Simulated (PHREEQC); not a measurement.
Part of a PHREEQC output (ion-association model, wateq4f.dat) (species under 1e-09 mol/kgw left out):

```
Initial solution 1.

-----------------------------Solution composition------------------------------

	Elements           Molality       Moles

	Ca                2.100e-02   2.100e-02
	Cl                4.200e-02   4.200e-02
	Cs                5.000e-04   5.000e-04
	F                 1.700e-03   1.700e-03
	Mn(2)             5.200e-03   5.200e-03
	S(6)              5.200e-03   5.200e-03

----------------------------Description of solution----------------------------

                                       pH  =   3.314      Charge balance
                                       pe  =   4.000
                        Activity of water  =   0.999
                 Ionic strength (mol/kgw)  =   7.515e-02
                       Mass of water (kg)  =   1.000e+00
                 Total alkalinity (eq/kg)  =  -1.200e-03
                       Temperature (°C)  =  20.00
                  Electrical balance (eq)  =  -1.301e-16
 Percent error, 100*(Cat-|An|)/(Cat+|An|)  =  -0.00
                               Iterations  =   7
                                  Total H  = 1.110136e+02
                                  Total O  = 5.552702e+01

----------------------------Distribution of species----------------------------

                                               Log       Log       Log    mole V
   Species          Molality    Activity  Molality  Activity     Gamma  cm³/mol

   H+              5.785e-04   4.849e-04    -3.238    -3.314    -0.077      0.00
   H2O             5.551e+01   9.987e-01     1.744    -0.001     0.000     18.05
Ca            2.100e-02
   Ca+2            1.910e-02   8.141e-03    -1.719    -2.089    -0.370     (0)
   CaSO4           1.832e-03   1.864e-03    -2.737    -2.730     0.008     (0)
   CaF+            6.527e-05   5.271e-05    -4.185    -4.278    -0.093     (0)
   CaHSO4+         6.244e-06   4.989e-06    -5.205    -5.302    -0.097     (0)
Cl            4.200e-02
   Cl-             4.167e-02   3.277e-02    -1.380    -1.485    -0.104     (0)
   MnCl+           3.254e-04   2.610e-04    -3.488    -3.583    -0.096     (0)
   MnCl2           3.670e-06   3.734e-06    -5.435    -5.428     0.008     (0)
   MnCl3-          4.200e-08   3.370e-08    -7.377    -7.472    -0.096     (0)
Cs            5.000e-04
   Cs+             5.000e-04   3.995e-04    -3.301    -3.398    -0.097     (0)
F             1.700e-03
   F-              1.067e-03   8.370e-04    -2.972    -3.077    -0.105     (0)
   HF              5.472e-04   5.568e-04    -3.262    -3.254     0.008     (0)
   CaF+            6.527e-05   5.271e-05    -4.185    -4.278    -0.093     (0)
   MnF+            1.411e-05   1.132e-05    -4.850    -4.946    -0.096     (0)
   HF2-            2.186e-06   1.715e-06    -5.660    -5.766    -0.105     (0)
   H2F2            9.488e-07   9.654e-07    -6.023    -6.015     0.008     (0)
Mn(2)         5.200e-03
   Mn+2            4.484e-03   1.956e-03    -2.348    -2.709    -0.360     (0)
   MnSO4           3.732e-04   3.798e-04    -3.428    -3.420     0.008     (0)
   MnCl+           3.254e-04   2.610e-04    -3.488    -3.583    -0.096     (0)
   MnF+            1.411e-05   1.132e-05    -4.850    -4.946    -0.096     (0)
   MnCl2           3.670e-06   3.734e-06    -5.435    -5.428     0.008     (0)
   MnCl3-          4.200e-08   3.370e-08    -7.377    -7.472    -0.096     (0)
S(6)          5.200e-03
   SO4-2           2.925e-03   1.203e-03    -2.534    -2.920    -0.386     (0)
   CaSO4           1.832e-03   1.864e-03    -2.737    -2.730     0.008     (0)
   MnSO4           3.732e-04   3.798e-04    -3.428    -3.420     0.008     (0)
   HSO4-           6.399e-05   5.098e-05    -4.194    -4.293    -0.099     (0)
   CaHSO4+         6.244e-06   4.989e-06    -5.205    -5.302    -0.097     (0)

------------------------------Saturation indices-------------------------------

  Phase               SI** log IAP   log K(293 K,   1 atm)

  Birnessite      -25.05     18.55   43.60  MnO2
  Fluorite          2.42     -8.24  -10.66  CaF2
  Gypsum           -0.43     -5.01   -4.58  CaSO4:2H2O
  H2(g)           -14.63    -17.76   -3.13  H2
  H2O(g)           -1.64     -0.00    1.64  H2O
  Hausmannite     -35.90     26.39   62.29  Mn3O4
  Manganite       -14.11     11.23   25.34  MnOOH
  MnCl2:4H2O       -8.17     -5.68    2.49  MnCl2:4H2O
  MnSO4            -8.49     -5.63    2.86  MnSO4
  Nsutite         -24.02     18.55   42.56  MnO2
  O2(g)           -55.65    -58.51   -2.85  O2
  Portlandite     -18.65      4.54   23.19  Ca(OH)2
  Pyrochroite     -11.28      3.92   15.20  Mn(OH)2
  Pyrolusite      -23.65     18.55   42.19  MnO2

**For a gas, SI = log10(fugacity). Fugacity = pressure * phi / 1 atm.
  For ideal gases, phi = 1.
```

Q: What share of the Ca does its main species hold, and what mean charge does dissolved Ca carry?

A: Ca+2 holds 91 % of the Ca; over all its species the charge per Ca is 1.82.

No solid was allowed to form. Examples of supersaturated solids here: Fluorite. Others may be too. Rows of some solids may be left out of the saturation table. The pe isn't typed and stays at its default of 4, so the indices of metals, sulfur and redox gases mean little.
